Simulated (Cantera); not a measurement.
An isothermal, constant-pressure homogeneous reactor starts with CH4 : CO2 : H2 = 1 : 0.69 : 0.12 (molar parts), at 1923 K and 1.70 bar. Integrator tolerance rtol = 1e-08.

Detailed kinetics in Cantera: GRI-Mech 3.0 (53 species, 325 reactions).

**Question.** What does this change do: temperature 1923 to 1425 K?

**Answer.** 
```csv
quantity,before,after
x(CH4) at 10.0 s,0.00357 (gas-phase equilibrium 0.00357),0.139 (gas-phase equilibrium 0.0807)
x(CO2) at 10.0 s,7.59e-7 (gas-phase equilibrium 7.63e-7),0.0707 (gas-phase equilibrium 7.54e-6)
x(H2) at 10.0 s,0.557 (gas-phase equilibrium 0.557),0.263 (gas-phase equilibrium 0.485)
x(CH2O) at 10.0 s,1.54e-7 (gas-phase equilibrium 1.54e-7),3.16e-7 (gas-phase equilibrium 1.58e-7)
x(CO) at 10.0 s,0.396 (gas-phase equilibrium 0.396),0.241 (gas-phase equilibrium 0.427)
x(H2O2) at 10.0 s,<1e-12 (gas-phase equilibrium <1e-12),<1e-12 (gas-phase equilibrium <1e-12)
x(O) at 10.0 s,<1e-12 (gas-phase equilibrium <1e-12),<1e-12 (gas-phase equilibrium <1e-12)
```
